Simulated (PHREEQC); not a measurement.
Part of a PHREEQC output (ion-association model, phreeqc.dat) (species under 1e-09 mol/kgw left out):

```
Initial solution 1.

-----------------------------Solution composition------------------------------

	Elements           Molality       Moles

	K                 1.450e-02   1.450e-02
	P                 2.500e-03   2.500e-03

----------------------------Description of solution----------------------------

                                       pH  =  12.195      Charge balance
                                       pe  =   4.000
    Specific Conductance (µS/cm,  15°C)  = 2152
                        Density (g/cm³)  =   0.99997
                               Volume (L)  =   1.00097
                        Activity of water  =   1.000
                 Ionic strength (mol/kgw)  =   1.963e-02
                       Mass of water (kg)  =   1.000e+00
                 Total alkalinity (eq/kg)  =   1.200e-02
                       Temperature (°C)  =  15.00
                  Electrical balance (eq)  =  -1.533e-14
 Percent error, 100*(Cat-|An|)/(Cat+|An|)  =  -0.00
                               Iterations  =  10
                                  Total H  = 1.110218e+02
                                  Total O  = 5.552438e+01

----------------------------Distribution of species----------------------------

                                               Log       Log       Log    mole V
   Species          Molality    Activity  Molality  Activity     Gamma  cm³/mol

   OH-             8.167e-03   7.104e-03    -2.088    -2.149    -0.061     -4.51
   H2O             5.551e+01   9.996e-01     1.744    -0.000     0.000     18.03
K             1.450e-02
   K+              1.448e-02   1.260e-02    -1.839    -1.899    -0.060      8.72
   KHPO4-          1.897e-05   1.666e-05    -4.722    -4.778    -0.056     39.03
P             2.500e-03
   PO4-3           1.333e-03   3.893e-04    -2.875    -3.410    -0.535    -21.60
   HPO4-2          1.148e-03   6.778e-04    -2.940    -3.169    -0.229      7.33
   KHPO4-          1.897e-05   1.666e-05    -4.722    -4.778    -0.056     39.03
   H2PO4-          8.408e-09   7.385e-09    -8.075    -8.132    -0.056     33.53

------------------------------Saturation indices-------------------------------

  Phase               SI** log IAP   log K(288 K,   1 atm)

  H2(g)           -32.42    -35.50   -3.07  H2
  H2O(g)           -1.77     -0.00    1.77  H2O
  O2(g)           -21.92    -24.73   -2.81  O2

**For a gas, SI = log10(fugacity). Fugacity = pressure * phi / 1 atm.
  For ideal gases, phi = 1.
```

Q: What share of the P does its main species hold, and what mean charge does dissolved P carry?

A: PO4-3 holds 53 % of the P; over all its species the charge per P is -2.53.

Precipitation was switched off in this run. Rows of some solids may be left out of the saturation table. The pe isn't typed and stays at its default of 4, so the indices of metals, sulfur and redox gases mean little. Solids whose constants lack an enthalpy keep their 25 °C log K in the table.
